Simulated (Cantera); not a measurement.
Predominance diagram of Fe at 1202 °C against the partial pressures of O2 and SO2 (log10, bar). Standard-state values (1 bar) from the NASA 1993 polynomials, evaluated with Cantera. Candidates: Fe(γ), FeO(s), FeS(l), Fe2O3(s), Fe3O4(s). Only these pure phases compete in this equilibrium. FeO, FeS: taken at fixed stoichiometry.

```
log p(SO2) \ log p(O2)
        columns: -14, -13.1, -12.2, -11.4, -10.5, -9.6, -8.8, -7.9, -7, -6.1, -5.2, -4.4, -3.5, -2.6, -1.8, -0.9, 0
      0  A A A A A A B C C C C C C C D D D
   -1.2  A A A A B B E C C C C C C C D D D
   -2.3  A A A B B E E C C C C C C C D D D
   -3.5  A A B B E E E C C C C C C C D D D
   -4.7  B B B E E E E C C C C C C C D D D
   -5.8  B B E E E E E C C C C C C C D D D
     -7  B F E E E E E C C C C C C C D D D
   -8.2  F F E E E E E C C C C C C C D D D
   -9.3  F F E E E E E C C C C C C C D D D
  -10.5  F F E E E E E C C C C C C C D D D
  -11.7  F F E E E E E C C C C C C C D D D
  -12.8  F F E E E E E C C C C C C C D D D
    -14  F F E E E E E C C C C C C C D D D
```

A: out of reach (another gas would pass 10 bar, or a non-metal would condense); B: FeS(l); C: Fe3O4(s); D: Fe2O3(s); E: FeO(s); F: Fe(γ).
